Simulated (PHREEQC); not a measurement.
PHREEQC input (ion-association model, phreeqc.dat):

```
SOLUTION 1
  temp 70
  units mol/kgw
  pH 7 charge
  F 0.00346
  N(-3) 0.0014
  Si 0.00011
  B 0.00072
END
```

Output (species under 1e-12 mol/kgw left out):

```
Initial solution 1.

-----------------------------Solution composition------------------------------

	Elements           Molality       Moles

	B                 7.200e-04   7.200e-04
	F                 3.460e-03   3.460e-03
	N(-3)             1.400e-03   1.400e-03
	Si                1.100e-04   1.100e-04

----------------------------Description of solution----------------------------

                                       pH  =   3.532      Charge balance
                                       pe  =   4.000
    Specific Conductance (µS/cm,  70°C)  = 643
                        Density (g/cm³)  =   0.97783
                               Volume (L)  =   1.02283
                        Activity of water  =   1.000
                 Ionic strength (mol/kgw)  =   1.709e-03
                       Mass of water (kg)  =   1.000e+00
                 Total alkalinity (eq/kg)  =  -2.060e-03
                       Temperature (°C)  =  70.00
                  Electrical balance (eq)  =  -5.727e-15
 Percent error, 100*(Cat-|An|)/(Cat+|An|)  =  -0.00
                               Iterations  =  10
                                  Total H  = 1.110225e+02
                                  Total O  = 5.550873e+01

----------------------------Distribution of species----------------------------

                                               Log       Log       Log    mole V
   Species          Molality    Activity  Molality  Activity     Gamma  cm³/mol

   H+              3.081e-04   2.939e-04    -3.511    -3.532    -0.021      0.00
   OH-             5.783e-10   5.497e-10    -9.238    -9.260    -0.022     -4.23
   H2O             5.551e+01   9.999e-01     1.744    -0.000     0.000     18.43
B             7.200e-04
   H3BO3           6.676e-04   6.679e-04    -3.175    -3.175     0.000     41.43
   BF2(OH)2-       3.072e-05   2.921e-05    -4.513    -4.534    -0.022     (0)
   BF4-            1.343e-05   1.277e-05    -4.872    -4.894    -0.022     (0)
   BF3OH-          7.560e-06   7.189e-06    -5.121    -5.143    -0.022     (0)
   BF(OH)3-        6.576e-07   6.253e-07    -6.182    -6.204    -0.022     (0)
   H2BO3-          2.807e-09   2.669e-09    -8.552    -8.574    -0.022     (0)
F             3.460e-03
   HF              1.652e-03   1.652e-03    -2.782    -2.782     0.000     13.74
   F-              1.643e-03   1.561e-03    -2.784    -2.806    -0.022     -2.17
   BF2(OH)2-       3.072e-05   2.921e-05    -4.513    -4.534    -0.022     (0)
   BF4-            1.343e-05   1.277e-05    -4.872    -4.894    -0.022     (0)
   HF2-            1.187e-05   1.129e-05    -4.926    -4.947    -0.022     22.50
   BF3OH-          7.560e-06   7.189e-06    -5.121    -5.143    -0.022     (0)
   BF(OH)3-        6.576e-07   6.253e-07    -6.182    -6.204    -0.022     (0)
   SiF6-2          5.980e-07   4.902e-07    -6.223    -6.310    -0.086     42.55
N(-3)         1.400e-03
   NH4+            1.400e-03   1.330e-03    -2.854    -2.876    -0.022     18.11
   NH3             4.012e-08   4.014e-08    -7.397    -7.396     0.000     24.63
Si            1.100e-04
   H4SiO4          1.094e-04   1.094e-04    -3.961    -3.961     0.000     49.70
   SiF6-2          5.980e-07   4.902e-07    -6.223    -6.310    -0.086     42.55
   H3SiO4-         1.903e-10   1.810e-10    -9.721    -9.742    -0.022     27.71

------------------------------Saturation indices-------------------------------

  Phase               SI** log IAP   log K(343 K,   1 atm)

  Chalcedony       -0.86     -3.96   -3.10  SiO2
  H2(g)           -15.25    -18.38   -3.14  H2
  H2O(g)           -0.52     -0.00    0.51  H2O
  NH3(g)           -8.40     -7.40    1.00  NH3
  O2(g)           -39.91    -43.00   -3.09  O2
  Quartz           -0.56     -3.96   -3.40  SiO2
  SiO2(a)          -1.57     -3.96   -2.39  SiO2

**For a gas, SI = log10(fugacity). Fugacity = pressure * phi / 1 atm.
  For ideal gases, phi = 1.
```

No solid was allowed to form. Species that the database lacks are ignored. At this temperature some constants are extrapolated from 25 °C, and those without enthalpy data are left unchanged. SiF6-2 is the database's only silicon fluoride. Real BF4- forms and hydrolyses slowly; the run takes it at equilibrium. Rows of some solids may be left out of the saturation table. The pe isn't typed and stays at its default of 4, so the indices of metals, sulfur and redox gases mean little. Solids whose constants lack an enthalpy keep their 25 °C log K in the table.
